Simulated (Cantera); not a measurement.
A closed system holds: 1 mol SiO₂, a varied amount of CO, 3.2 mol N₂, equilibrated at 1.00 Torr.

These are equilibrium values from Cantera (NASA tables, ideal gas, pure condensed phases), not measurements of a reactor. Candidate condensed phases: C, Si, SiC, SiO₂, Si₂N₂O, Si₃N₄; 34 gas species. The tables hold silica as quartz up to 1696 K and as liquid above; real silica turns to tridymite and cristobalite and melts near 1996 K. Kinetics and transport are ignored.

### Question
What condenses at these points (T in K, n(CO) in mol): (2423, 3.7); (1623, 7.4); (2523, 0.92); (2623, 7.4); (2623, 1.8)?

### Answer
```csv
T (K),n(CO) in mol,condensed phases,Si condensed (%)
2423,3.7,gas only,0.0
1623,7.4,SiO₂,97.1
2523,0.92,gas only,0.0
2623,7.4,gas only,0.0
2623,1.8,gas only,0.0
```
